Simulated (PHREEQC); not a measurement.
0.013 g of hydrous ferric oxide (600 m²/g; 0.2 weak and 0.005 strong sites per Fe, Dzombak-Morel constants, diffuse double layer) in 1 kg of water with 0.01 mol/kgw of an inert sodium salt and 3.2e-05 mol NaF, 4.4e-08 mol Na2SO4 and 4.1e-08 mol CdCl2, at 25 °C; the pH is set by adding NaOH or the inert anion's acid. Oxygen is held at 0.21 atm. CO2 from the air is kept out. Nothing may precipitate in this run.

The series has 17 steps of pH, from 4 to 10.

Computed with PHREEQC (ion-association model, wateq4f.dat).

Question: Near which pH is half of the S sorbed, and on which side is more sorbed?

Answer: Near pH 5.6, with more sorbed at lower pH.

Question: Near which pH is half of the Cd sorbed, and on which side is more sorbed?

Answer: Near pH 7.0, with more sorbed at higher pH.
